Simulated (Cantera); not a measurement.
A freely propagating, adiabatic, planar premixed flame of C2H6 : O2 : N2 = 1 : 3.5 : 12.2 (molar parts), unburnt at 600 K and 2.07 atm; multicomponent transport, grid criteria slope 0.08 and curve 0.16, no radiation.

Computed with Cantera and GRI-Mech 3.0 (53 species, 325 reactions). Burning velocities carry a grid error of a few per cent, more on coarse grids.

### Question
Predict: laminar burning velocity; thermal thickness; peak x(CO); peak x(CH3); peak x(OH).

### Answer
```
Quantity                    Result
------------------------  --------
laminar burning velocity  134 cm/s
thermal thickness         0.145 mm
peak x(CO)                  0.0676
peak x(CH3)                0.00351
peak x(OH)                  0.0115
```
